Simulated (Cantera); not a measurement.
A Cantera script and what it prints.

```python
import numpy as np
import cantera as ct

gas_names = [...]  # 109 gases of nasa_gas.yaml made of C, Cl, H, Si
cond_names = """
    C(gr) C6H6(L) C7H8(L) C8H18(L),n-octa Si(cr) Si(L) SiC(b)
""".split()


# ... load() reads the species with a 1 bar reference pressure and builds the phases ...
atoms = {
    'CH3SiCl3': {'C': 1, 'H': 3, 'Si': 1, 'CL': 3},
    'H2': {'H': 2},
}
top_T = {'C(gr)': 4500, 'SiC(b)': 3050}  # K; cautious upper limits of use, not melting points


# ... equilibrate(T, P, feed) seeds the gas with the atoms and calls Mixture.equilibrate('TP', solver="vcs", rtol=1e-11, max_steps=5000) ...
results = []
P = 32000  # Pa
for T in [1875, 1925, 1975, 2025, 2075, 2125, 2175, 2225, 2275, 2325, 2375, 2425, 2475]:
    for m in [25, 51, 100, 210, 420, 860, 1700]:
        feed = {'CH3SiCl3': 1, 'H2': m}  # mol
        mix = equilibrate(T, P, feed)
        results.append((T, P, feed, dict(zip(mix.species_names, mix.species_moles))))

for T, P, feed, n in results:
    print(f"{T:7g} {feed['H2']:10.4g}  " + (" + ".join(c for c in cond_names if n.get(c, 0) > 1e-12) or "gas only"))
```

Result:

```
   1875         25  C(gr) + SiC(b)
   1875         51  SiC(b)
   1875        100  SiC(b)
   1875        210  SiC(b)
   1875        420  SiC(b)
   1875        860  SiC(b)
   1875       1700  SiC(b)
   1925         25  C(gr) + SiC(b)
   1925         51  SiC(b)
   1925        100  SiC(b)
   1925        210  SiC(b)
   1925        420  SiC(b)
   1925        860  SiC(b)
   1925       1700  SiC(b)
   1975         25  C(gr) + SiC(b)
   1975         51  SiC(b)
   1975        100  SiC(b)
   1975        210  SiC(b)
   1975        420  SiC(b)
   1975        860  SiC(b)
   1975       1700  SiC(b)
   2025         25  C(gr) + SiC(b)
   2025         51  SiC(b)
   2025        100  SiC(b)
   2025        210  SiC(b)
   2025        420  SiC(b)
   2025        860  SiC(b)
   2025       1700  SiC(b)
   2075         25  SiC(b)
   2075         51  SiC(b)
   2075        100  SiC(b)
   2075        210  SiC(b)
   2075        420  SiC(b)
   2075        860  SiC(b)
   2075       1700  SiC(b)
   2125         25  SiC(b)
   2125         51  SiC(b)
   2125        100  SiC(b)
   2125        210  SiC(b)
   2125        420  SiC(b)
   2125        860  SiC(b)
   2125       1700  SiC(b)
   2175         25  SiC(b)
   2175         51  SiC(b)
   2175        100  SiC(b)
   2175        210  SiC(b)
   2175        420  SiC(b)
   2175        860  SiC(b)
   2175       1700  SiC(b)
   2225         25  SiC(b)
   2225         51  SiC(b)
   2225        100  SiC(b)
   2225        210  SiC(b)
   2225        420  SiC(b)
   2225        860  SiC(b)
   2225       1700  gas only
   2275         25  SiC(b)
   2275         51  SiC(b)
   2275        100  SiC(b)
   2275        210  SiC(b)
   2275        420  SiC(b)
   2275        860  gas only
   2275       1700  gas only
   2325         25  SiC(b)
   2325         51  SiC(b)
   2325        100  SiC(b)
   2325        210  SiC(b)
   2325        420  SiC(b)
   2325        860  gas only
   2325       1700  gas only
   2375         25  SiC(b)
   2375         51  SiC(b)
   2375        100  SiC(b)
   2375        210  SiC(b)
   2375        420  gas only
   2375        860  gas only
   2375       1700  gas only
   2425         25  SiC(b)
   2425         51  SiC(b)
   2425        100  SiC(b)
   2425        210  gas only
   2425        420  gas only
   2425        860  gas only
   2425       1700  gas only
   2475         25  SiC(b)
   2475         51  SiC(b)
   2475        100  SiC(b)
   2475        210  gas only
   2475        420  gas only
   2475        860  gas only
   2475       1700  gas only
```

Equilibrium computed with Cantera from the NASA thermochemical tables; the gas is ideal and each condensed phase is pure. The feed counts by its element totals alone. The tables' values for SiCl3 are old estimates.
